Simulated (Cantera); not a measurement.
What does this Cantera script print?

```python
import numpy as np
import cantera as ct

gas = ct.Solution("gri30.yaml")
gas.TP = 300, 101325
flame = ct.CounterflowDiffusionFlame(gas, width=0.02)
flame.fuel_inlet.X, flame.fuel_inlet.T = {'C2H4': 1}, 498
flame.oxidizer_inlet.X, flame.oxidizer_inlet.T = {'O2': 0.22, 'N2': 0.78}, 700
flame.set_refine_criteria(ratio=3, slope=0.12, curve=0.24, prune=0.03)
show = ['OH', 'H', 'NO', 'CO', 'C2H2']

rows = []
print(f"{'mdot':>8s}{'a_max':>10s}{'a_mean':>10s}{'Tmax/K':>9s}" + "".join(f"{s:>11s}" for s in show) + "   (peak mole fractions)")
for i, mdot in enumerate([0.25, 0.34, 0.46, 0.63, 0.85, 1.2, 1.6, 2.1, 2.9, 3.9]):  # kg/m2/s on the oxidiser side
    flame.oxidizer_inlet.mdot, flame.fuel_inlet.mdot = mdot, 1.2 * mdot
    flame.solve(loglevel=0, auto=(i == 0))
    if flame.T.max() < max(498, 700) + 100:
        print(f"{mdot:8.3g}  no burning solution found from the previous one")
        break
    dT = np.abs(np.gradient(flame.T, flame.grid))
    rows.append([flame.strain_rate("max"), flame.strain_rate("mean"), flame.T.max(),
                 *(flame.X[gas.species_index(s)].max() for s in show), max(dT[0], dT[-1]) / dT.max()])
    print(f"{mdot:8.3g}{rows[-1][0]:10.1f}{rows[-1][1]:10.1f}{rows[-1][2]:9.1f}" + "".join(f"{x:11.3e}" for x in rows[-1][3:-1]))
```

Result:

```
    mdot     a_max    a_mean   Tmax/K         OH          H         NO         CO       C2H2   (peak mole fractions)
    0.25     264.8      46.7   2359.2  1.198e-02  6.676e-03  6.594e-04  1.218e-01  1.006e-01
    0.34     353.0      63.5   2344.5  1.196e-02  7.017e-03  6.170e-04  1.194e-01  1.002e-01
    0.46     468.3      85.9   2329.4  1.191e-02  7.354e-03  5.801e-04  1.171e-01  9.951e-02
    0.63     628.4     117.7   2314.3  1.184e-02  7.718e-03  5.453e-04  1.151e-01  9.895e-02
    0.85     831.9     158.8   2300.2  1.176e-02  8.070e-03  5.128e-04  1.132e-01  9.854e-02
     1.2    1150.1     224.2   2283.7  1.164e-02  8.484e-03  4.725e-04  1.114e-01  9.766e-02
     1.6    1505.0     298.9   2267.2  1.147e-02  8.799e-03  4.335e-04  1.098e-01  9.671e-02
     2.1    1937.0     392.3   2248.6  1.122e-02  9.053e-03  3.924e-04  1.084e-01  9.534e-02
     2.9    2612.2     541.7   2225.0  1.087e-02  9.315e-03  3.409e-04  1.072e-01  9.349e-02
     3.9    3431.1     728.6   2199.9  1.048e-02  9.491e-03  2.913e-04  1.067e-01  9.129e-02
```

Model: GRI-Mech 3.0 (53 species, 325 reactions), integrated in Cantera. GRI-Mech 3.0 was tuned for natural gas; its chemistry of ethylene as a main component is partial and can be far from experiment. GRI-Mech 3.0 has no aromatics or soot, which form on the fuel side of real flames. The maximum strain rate includes the flame's own expansion and is several times the mean.
